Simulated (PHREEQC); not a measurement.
A made-up water analysis in mmol/kgw, 35 °C, pH 7, pe 1.1:

```
constituent           mmol/kgw
--------------------  --------
Na                        78.5
K                         1.76
Ca                        2.69
Mg                        8.43
Cl                        74.7
S(6)                      11.5
Alkalinity (meq/kgw)  0.000547
Li                        0.95
Ba                        0.02
```

Valence states are taken as typed.

The numbers come from PHREEQC with the ion-association model, wateq4f.dat.

Task: The ionic strength comes out as 0.111 mol/kgw. What activity coefficients do NaSO4-, Ca+2, KSO4-, Ba+2, K+ get?

Result: NaSO4- 0.78, Ca+2 0.37, KSO4- 0.78, Ba+2 0.36, K+ 0.75.

This is a speciation only: nothing precipitates in the calculation. The solution is supersaturated, for example in Barite, so a real one may precipitate; this is no full list. Complexes and solids missing from the database can't appear.
